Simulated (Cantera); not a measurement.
Cantera run:

```python
import numpy as np
import cantera as ct

gas_names = """
    H2O OH Hg NH3 H2O2 NO2
""".split()
cond_names = """
    HgO(s)
""".split()


def load(file, names, dense=False):
    # The tables refer to 1 bar. Condensed volumes are neglected.
    table = {s.name: s for s in ct.Species.list_from_file(file)}
    out = []
    for n in names:
        d = dict(table[n].input_data)
        d["thermo"] = dict(d["thermo"], **{"reference-pressure": 1e5})
        if dense:
            d["equation-of-state"] = {"model": "constant-volume", "density": "1e6 g/cm^3"}
        out.append(ct.Species.from_dict(d))
    return out


species = {s.name: s for s in load("nasa_gas.yaml", gas_names) + load("nasa_condensed.yaml", cond_names)}
# Each term lists the table entries of one substance; the one whose range holds T is used.
reactions = {
    'HgO + H2O(g) = 2 OH(g) + Hg(g)':
        [(-1, ['HgO(s)']), (-1, ['H2O']), (2, ['OH']), (1, ['Hg'])],
    '10 HgO + 2 NH3(g) = 10 Hg(g) + 3 H2O2(g) + 2 NO2(g)':
        [(-10, ['HgO(s)']), (-2, ['NH3']), (10, ['Hg']), (3, ['H2O2']), (2, ['NO2'])],
}


def pick(names, T):
    return next(species[n] for n in names if species[n].thermo.min_temp <= T <= species[n].thermo.max_temp)


results = []
for label, terms in reactions.items():
    print(label)
    print("     T/K   dH/kJ  dS/(J/K)   dG/kJ   log10 K")
    for T in [300, 400, 450, 500, 550, 600, 650, 700, 750, 800, 850, 900]:
        used = [(nu, pick(names, T)) for nu, names in terms]
        dH = sum(nu * s.thermo.h(T) for nu, s in used) / 1e6
        dS = sum(nu * s.thermo.s(T) for nu, s in used) / 1e3
        dG = dH - T * dS / 1e3
        logK = -dG * 1e6 / (ct.gas_constant * T * np.log(10))
        results.append((label, T, dH, dS, dG, logK, [s.name for _, s in used]))
        print(f"{T:8g} {dH:8.1f} {dS:8.1f} {dG:8.1f} {logK:8.2f}")
```

Output:

```
HgO + H2O(g) = 2 OH(g) + Hg(g)
     T/K   dH/kJ  dS/(J/K)   dG/kJ   log10 K
     300    472.7    283.4    387.7   -67.50
     400    472.7    283.4    359.3   -46.92
     450    472.5    282.9    345.2   -40.07
     500    472.2    282.3    331.0   -34.58
     550    471.8    281.6    316.9   -30.10
     600    471.3    280.7    302.9   -26.37
     650    470.7    279.8    288.9   -23.21
     700    470.1    278.8    274.9   -20.51
     750    469.4    277.9    261.0   -18.18
     800    468.6    276.9    247.1   -16.13
     850    467.8    275.9    233.3   -14.34
     900    467.0    275.0    219.5   -12.74
10 HgO + 2 NH3(g) = 10 Hg(g) + 3 H2O2(g) + 2 NO2(g)
     T/K   dH/kJ  dS/(J/K)   dG/kJ   log10 K
     300   1272.8   1844.6    719.4  -125.26
     400   1261.0   1810.8    536.6   -70.08
     450   1254.1   1794.5    446.5   -51.83
     500   1246.6   1778.8    357.2   -37.31
     550   1238.7   1763.7    268.6   -25.51
     600   1230.3   1749.2    180.8   -15.74
     650   1221.6   1735.2     93.7    -7.53
     700   1212.5   1721.7      7.3    -0.54
     750   1203.2   1708.9    -78.5     5.47
     800   1193.6   1696.5   -163.6    10.68
     850   1183.8   1684.7   -248.1    15.25
     900   1173.9   1673.3   -332.1    19.27
```

Standard-state values (1 bar) from the NASA 1993 polynomials, evaluated with Cantera. Condensed species are held in their standard states even where they would react or evaporate.
